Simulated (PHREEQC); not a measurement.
HCl is added in steps, without added water, to 1 kg of water holding 9.9 mmol/kgw HF, 0.095 mmol/kgw NH4HF2 and 0.75 mmol/kgw H4SiO4, at 25 °C. O2 is buffered at 0.21 atm. No CO2 enters from the air. Precipitation was switched off in this run.

Base run: PHREEQC, ion-association model, phreeqc.dat. Each further column changes one thing. The table gives F- (mol/kgw).

| HCl added (mol) | base | diluted 2-fold with water | NH4HF2 from 9.5e-05 to 0.000475 mol/kgw | diluted 5-fold with water | solids may form |
|---|---|---|---|---|---|
| 0 | 0.00124 | 0.000978 | 0.00146 | 0.000830 | 0.00124 |
| 0.002531 | 0.000791 | ? | 0.000933 | 0.000375 | 0.000791 |
| 0.005063 | 0.000573 | 0.000380 | 0.000670 | 0.000241 | 0.000573 |
| 0.007594 | 0.000450 | 0.000295 | 0.000521 | 0.000179 | 0.000450 |
| 0.01013 | 0.000371 | 0.000243 | 0.000428 | 0.000143 | 0.000371 |
| 0.01266 | 0.000318 | 0.000209 | 0.000363 | 0.000120 | 0.000318 |
| 0.01434 | 0.000290 | 0.000191 | 0.000331 | ? | 0.000290 |
| 0.01688 | 0.000258 | ? | 0.000292 | 9.48e-5 | 0.000258 |
| 0.01941 | 0.000232 | 0.000154 | 0.000263 | 8.45e-5 | 0.000232 |
| 0.02194 | 0.000212 | 0.000141 | 0.000239 | 7.63e-5 | 0.000212 |
| 0.02447 | 0.000195 | 0.000131 | 0.000219 | ? | 0.000195 |
| 0.027 | 0.000181 | 0.000122 | 0.000203 | 6.42e-5 | 0.000181 |

Q: Some entries are withheld; supply them.

A: 
- 0.002531, diluted 2-fold with water: 0.000546
- 0.01434, diluted 5-fold with water: 0.000108
- 0.01688, diluted 2-fold with water: 0.000170
- 0.02447, diluted 5-fold with water: 6.97e-5

SiF6-2 is the database's only silicon fluoride. Solids allowed in the column 'solids may form': SiO2(a).
